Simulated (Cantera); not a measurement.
# Adiabatic ignition

An adiabatic, constant-pressure homogeneous reactor starts with C2H4 : O2 : N2 = 1 : 1.43 : 5.37 (molar parts), equivalence ratio 2.1, at 1400 K and 390000 Pa.

Computed with Cantera and GRI-Mech 3.0 (53 species, 325 reactions). GRI-Mech 3.0 was tuned for natural gas; its chemistry of ethylene as a main component is partial and can be far from experiment.

| t (s) | T (K) | x C2H4 | x O2 | x CH2CO | x CO2 | x H2O2 | x H2 |
|---|---|---|---|---|---|---|---|
| 7.00e-6 | 1400 | 0.128 | 0.183 | 5.93e-7 | 2.75e-11 | 6.54e-11 | 2.83e-6 |
| 1.54e-5 | 1405 | 0.126 | 0.181 | 0.000617 | 6.99e-6 | 2.96e-5 | 0.000531 |
| 3.41e-5 | 2736 | 6.38e-6 | 9.95e-6 | 2.21e-5 | 0.0186 | 4.41e-9 | 0.122 |
| 7.52e-5 | 2719 | 3.72e-8 | 1.02e-5 | 6.49e-7 | 0.0161 | 4.16e-9 | 0.133 |
| 0.000166 | 2704 | <1e-12 | 1.51e-5 | 1.08e-11 | 0.0160 | 5.71e-9 | 0.133 |
| 0.000366 | 2701 | <1e-12 | 1.69e-5 | <1e-12 | 0.0160 | 6.23e-9 | 0.133 |
| 0.000807 | 2702 | <1e-12 | 1.71e-5 | <1e-12 | 0.0161 | 6.30e-9 | 0.133 |
| 0.00178 | 2703 | <1e-12 | 1.72e-5 | <1e-12 | 0.0161 | 6.33e-9 | 0.133 |
| 0.00393 | 2703 | <1e-12 | 1.72e-5 | <1e-12 | 0.0161 | 6.34e-9 | 0.133 |
| 0.00867 | 2703 | <1e-12 | 1.72e-5 | <1e-12 | 0.0161 | 6.34e-9 | 0.133 |
| 0.0191 | 2703 | <1e-12 | 1.72e-5 | <1e-12 | 0.0161 | 6.34e-9 | 0.133 |
| 0.0422 | 2703 | <1e-12 | 1.72e-5 | <1e-12 | 0.0161 | 6.34e-9 | 0.133 |
| 0.0931 | 2703 | <1e-12 | 1.72e-5 | <1e-12 | 0.0161 | 6.34e-9 | 0.133 |
| 0.205 | 2703 | <1e-12 | 1.72e-5 | <1e-12 | 0.0161 | 6.34e-9 | 0.133 |
| 0.453 | 2703 | <1e-12 | 1.72e-5 | <1e-12 | 0.0161 | 6.34e-9 | 0.133 |
| 1.00 | 2703 | <1e-12 | 1.72e-5 | <1e-12 | 0.0161 | 6.34e-9 | 0.133 |
x: mole fraction; the columns are a selection and need not sum to one.

```json
{
 "time_of_steepest_temperature_rise": "19.9 µs",
 "temperature at 1.00 s": "2703 K",
 "equilibrium_temperature": "2703 K",
 "x(C2H4) at 1.00 s": "<1e-12 (gas-phase equilibrium <1e-12)",
 "x(O2) at 1.00 s": "1.72e-5 (gas-phase equilibrium 1.72e-5)",
 "x(CH2CO) at 1.00 s": "<1e-12 (gas-phase equilibrium <1e-12)"
}
```
